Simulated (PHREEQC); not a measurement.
0.055 mol of Pyrite (FeS2) reacts with 1 kg of water holding 0.012 mol CO2 and 0.0013 mol H2SO4 at 25 °C by the database's rate law, with log area 1.8 (m² per mol), exponents 0.67, 0.5 (O2) and -0.11 (H+). Oxygen is held at 0.21 atm. No CO2 enters from the air. The run lets Goethite precipitate or redissolve, and no other solid.

The numbers come from PHREEQC with the ion-association model, phreeqc.dat.

| time (s) | pH | dissolved Fe (mol/kgw) | dissolved S (mol/kgw) | Goethite (mol) |
|---|---|---|---|---|
| 1250000 | 2.32 | 2.58e-7 | 0.00298 | 0.000842 |
| 2500000 | 2.16 | 9.98e-7 | 0.00456 | 0.00163 |
| 3750000 | 2.05 | 2.47e-6 | 0.00606 | 0.00238 |
| 6250000 | 1.91 | 8.32e-6 | 0.00893 | 0.00381 |
| 7500000 | 1.86 | 1.30e-5 | 0.0103 | 0.00449 |
| 8750000 | 1.81 | 1.90e-5 | 0.0117 | 0.00516 |
| 1.12e7 | 1.74 | 3.55e-5 | 0.0143 | 0.00645 |
| 1.25e7 | 1.71 | 4.61e-5 | 0.0156 | 0.00708 |
| 1.38e7 | 1.68 | 5.84e-5 | 0.0168 | 0.00769 |
| 1.50e7 | 1.65 | 7.24e-5 | 0.0180 | 0.00830 |
| 1.62e7 | 1.63 | 8.83e-5 | 0.0193 | 0.00889 |
| 1.88e7 | 1.59 | 0.000125 | 0.0216 | 0.0100 |
| 2.00e7 | 1.57 | 0.000147 | 0.0228 | 0.0106 |

Goethite from the start (pH 2.32).
